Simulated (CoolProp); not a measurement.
The fluid at 389.54 K and 0.434 MPa is throttled through a valve to 0.185 MPa with no heat exchange. The same conditions are run with several fluids, on thermodynamics alone (safety and materials aside).

Values from CoolProp's reference Helmholtz-energy equation of state of each fluid (R245ca: Zhou 2016; dry air: Lemmon 2000; CH2F2 (R32): Tillner-Roth 1997; ethane: Bücker 2006; R1123: Akasaka 2020). Blends and air are pseudo-pure fits.

```
fluid        temperature change (K)  final density (kg/m³)
-----------  ----------------------  ---------------------
R245ca                            …                      …
dry air                        -0.3                      …
CH2F2 (R32)                    -2.7                      …
ethane                            …                   1.73
R1123                             …                      …
```

**Question.** Complete the blanks.

**Answer.** 
- R245ca, temperature change (K): -3.1
- R245ca, final density (kg/m³): 7.94
- dry air, final density (kg/m³): 1.66
- CH2F2 (R32), final density (kg/m³): 3.02
- ethane, temperature change (K): -1.4
- R1123, temperature change (K): -1.6
- R1123, final density (kg/m³): 4.74
